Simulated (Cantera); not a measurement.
Feed: 1 mol Fe, 0.16 mol NH3, 67 mol CO, equilibrated at 750 °C and 0.133 bar.

These are equilibrium values from Cantera (NASA tables, ideal gas, pure condensed phases), not measurements of a reactor. Candidate condensed phases: C, C6H6, C7H8, C8H18, Fe, Fe(CO)5, FeO, Fe(OH)2, Fe(OH)3, Fe2O3, Fe3O4, H2O; 140 gas species. Condensed phases not in the tables: cementite and carbon dissolved in iron. Equilibrium is a limit: real reactors are often held back by kinetics, nucleation or transport.

Base state: CO 0.952, CO2 0.0431, H2 0.00359, N2 0.00124, H2O 0.000125 (mole fractions); condensed: C(graphite) + Fe(α).

Task: What changes in the equilibrium state with this change: temperature from 750 °C to 627 °C?

Result: 
```
species             before     after
----------------  --------  --------
CO                   0.952     0.665
CO2                 0.0431     0.329
H2                 0.00359   0.00396
H2O               0.000125  0.000852
N2                 0.00124   0.00160
C(graphite), mol      2.79      17.4
Fe(α), mol            1.00         0
FeO(s), mol              0      1.00
```
The tables' stoichiometric FeO is somewhat more stable than real wüstite, so its field is too wide. FeO: taken at fixed stoichiometry.
